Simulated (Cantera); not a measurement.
A perfectly stirred reactor is fed with 6.70 % C2H6, 19.6 % O2, 73.7 % N2, at 900 Torr; it is adiabatic with a 775 K inlet, and is followed from long to short residence time, starting on the burning branch (τ in s: 0.11, 0.038, 0.013, 0.0043, 0.0015, 0.00049, 0.00017, 5.6e-05, 1.9e-05).

Computed with Cantera and GRI-Mech 3.0 (53 species, 325 reactions).

One state of this run: T (K) = 2405; x C2H6 = 1.76e-6; x O2 = 0.00369; x H2O = 0.155; x CH3 = 1.42e-5; x HCN = 3.30e-6; x NO2 = 7.96e-8; x CH2 = 1.59e-6. x: mole fraction; the columns are a selection and need not sum to one.

Question: Which value of τ (s) does it belong to?
A) 5.6e-5
B) 0.0043
C) 0.00017
D) 0.038

Answer: B, 0.0043
